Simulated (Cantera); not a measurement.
A perfectly stirred reactor is fed with C2H4 : O2 : N2 = 0.0059 : 0.0074 : 1 (molar parts), equivalence ratio 2.4, at 5.00 bar; it is held at 1400 K, and followed from long to short residence time.

Detailed kinetics in Cantera: GRI-Mech 3.0 (53 species, 325 reactions). GRI-Mech 3.0 was tuned for natural gas; its chemistry of ethylene as a main component is partial and can be far from experiment.

Task: What does this change do: temperature 1400 to 1450 K?

Result: 
```json
[
 {"quantity": "x(C2H4) at τ = 11.0 s", "before": "5.12e-5", "after": "2.99e-5"},
 {"quantity": "x(O2) at τ = 11.0 s", "before": "5.58e-5", "after": "4.10e-5"},
 {"quantity": "x(C2H2) at τ = 11.0 s", "before": "0.00161", "after": "0.00162"},
 {"quantity": "x(NO) at τ = 11.0 s", "before": "3.50e-9", "after": "8.44e-9"},
 {"quantity": "x(C2H6) at τ = 11.0 s", "before": "1.14e-6", "after": "7.25e-7"},
 {"quantity": "x(C2H4) at τ = 45.0 ms", "before": "0.000370", "after": "0.000259"},
 {"quantity": "x(O2) at τ = 45.0 ms", "before": "0.000610", "after": "0.000520"},
 {"quantity": "x(C2H2) at τ = 45.0 ms", "before": "0.00161", "after": "0.00181"},
 {"quantity": "x(NO) at τ = 45.0 ms", "before": "4.11e-8", "after": "8.23e-8"},
 {"quantity": "x(C2H6) at τ = 45.0 ms", "before": "8.28e-6", "after": "6.08e-6"}
]
```
